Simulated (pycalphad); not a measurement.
Cr-Zn solution, phase LIQUID, at 777 °C; mixing quantities and activities refer to the pure elements in the same phase at that temperature, stable or not. Over part of the range this solution is metastable.

Computed with pycalphad from the COST 507 light-alloy database (1999), at 1 atm. The database dates from 1999; later assessments differ in places, in temperatures and in the compounds included.

At x(Zn) = 0.3, 0.4, 0.5, 0.6, 0.7 the phase splits in two (miscibility gap), and those rows are left out. 

```tsv
x(Zn)	ΔH mix (kJ/mol)	ΔG mix (kJ/mol)	excess S (J/mol/K)	a(Cr)	a(Zn)
0.02	0.35	-0.50	-0.00	0.981	0.146
0.05	0.86	-0.87	-0.00	0.954	0.328
0.1	…	…	-0.00	…	…
0.2	2.94	-1.42	0.00	0.864	0.794
0.8	3.14	-1.23	0.00	0.817	0.882
0.9	1.78	-1.06	-0.00	0.616	0.923
0.95	…	…	-0.00	…	…
0.98	0.39	-0.46	-0.00	0.179	0.981
```

Question: Some entries are withheld; supply them.

Answer: 
- 0.1, ΔH mix (kJ/mol): 1.64
- 0.1, ΔG mix (kJ/mol): -1.20
- 0.1, a(Cr): 0.917
- 0.1, a(Zn): 0.551
- 0.95, ΔH mix (kJ/mol): 0.95
- 0.95, ΔG mix (kJ/mol): -0.79
- 0.95, a(Cr): 0.387
- 0.95, a(Zn): 0.956
